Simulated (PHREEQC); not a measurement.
PHREEQC input (ion-association model, phreeqc.dat):

```
SOLUTION 1
  temp 25
  units mmol/kgw
  pH 7 charge
  Ba 17
END
```

Output (species under 1e-08 mol/kgw left out):

```
Initial solution 1.

-----------------------------Solution composition------------------------------

	Elements           Molality       Moles

	Ba                1.700e-02   1.700e-02

----------------------------Description of solution----------------------------

                                       pH  =  12.426      Charge balance
                                       pe  =   4.000
    Specific Conductance (µS/cm,  25°C)  = 7288
                        Density (g/cm³)  =   1.00027
                               Volume (L)  =   1.00264
                        Activity of water  =   0.999
                 Ionic strength (mol/kgw)  =   4.939e-02
                       Mass of water (kg)  =   1.000e+00
                 Total alkalinity (eq/kg)  =   3.400e-02
                       Temperature (°C)  =  25.00
                  Electrical balance (eq)  =  -2.082e-17
 Percent error, 100*(Cat-|An|)/(Cat+|An|)  =  -0.00
                               Iterations  =   7
                                  Total H  = 1.110464e+02
                                  Total O  = 5.554022e+01

----------------------------Distribution of species----------------------------

                                               Log       Log       Log    mole V
   Species          Molality    Activity  Molality  Activity     Gamma  cm³/mol

   OH-             3.320e-02   2.697e-02    -1.479    -1.569    -0.090     -3.87
   H2O             5.551e+01   9.991e-01     1.744    -0.000     0.000     18.07
Ba            1.700e-02
   Ba+2            1.620e-02   7.346e-03    -1.791    -2.134    -0.343    -12.21
   BaOH+           8.029e-04   6.632e-04    -3.095    -3.178    -0.083     (0)

------------------------------Saturation indices-------------------------------

  Phase               SI** log IAP   log K(298 K,   1 atm)

  H2(g)           -32.90    -36.00   -3.10  H2
  H2O(g)           -1.50     -0.00    1.50  H2O
  O2(g)           -17.48    -20.38   -2.89  O2

**For a gas, SI = log10(fugacity). Fugacity = pressure * phi / 1 atm.
  For ideal gases, phi = 1.
```

This is a speciation only: nothing precipitates in the calculation. Rows of some solids may be left out of the saturation table. The pe isn't typed and stays at its default of 4, so the indices of metals, sulfur and redox gases mean little.
